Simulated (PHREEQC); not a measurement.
## Copper plating or etch bath: an equilibrium model

Make-up at 25 °C: 0.24 mol CuSO4 and 0.00057 mol H3BO3 per kg of water. Closed to the air; pH follows from the charge balance.

Model: ion-association model, wateq4f.dat, run in PHREEQC.

Task: Give the saturation index SI = log(IAP/K) of Chalcanthite (CuSO4:5H2O), Cu(OH)2 (Cu(OH)2), Antlerite (Cu3(OH)4SO4), before anything precipitates. Which could form?

Result: Chalcanthite -0.53; Cu(OH)2 -1.35; Antlerite +3.13. Supersaturated: Antlerite. (pH 4.42.)
